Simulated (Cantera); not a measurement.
A counterflow diffusion flame at 1.40 bar, nozzles 20 mm apart: fuel side 100 % C₂H₆ at 475 K, oxidiser side 19.0 % O₂, 81.0 % N₂ at 500 K, fuel mass flux 0.96 times the oxidiser's; mixture-averaged transport, no radiation.

Model: GRI-Mech 3.0 (53 species, 325 reactions), integrated in Cantera. GRI-Mech 3.0 has no aromatics or soot, which form on the fuel side of real flames. The maximum strain rate includes the flame's own expansion and is several times the mean.

x: mole fraction; the columns are a selection and need not sum to one.

```tsv
oxidiser flux (kg/m²/s)	max strain (1/s)	mean strain (1/s)	T max (K)	peak x OH	peak x H	peak x NO	peak x CO	peak x C₂H₂
0.35	204	33.8	2050	0.00624	0.00334	0.000229	0.0517	0.0381
0.48	271	46.4	2031	0.00626	0.00358	0.000216	0.0517	0.0363
0.67	368	64.7	2014	0.00631	0.00385	0.000203	0.0520	0.0346
0.92	492	88.9	1998	0.00631	0.00410	0.000188	0.0522	0.0329
1.3	674	126	1978	0.00626	0.00436	0.000168	0.0526	0.0308
1.8	905	174	1956	0.00612	0.00456	0.000147	0.0532	0.0287
2.4	…	232	1935	0.00593	0.00469	…	0.0539	0.0265
3.3	…	319	1908	0.00563	0.00476	…	0.0550	…
4.6	2110	445	1875	0.00518	0.00470	7.33e-5	0.0568	0.0205
```

Problem. Fill in the missing entries.

Solution. 
- 2.4, max strain (1/s): 1170
- 2.4, peak x NO: 0.000126
- 3.3, max strain (1/s): 1560
- 3.3, peak x NO: 0.000101
- 3.3, peak x C₂H₂: 0.0238
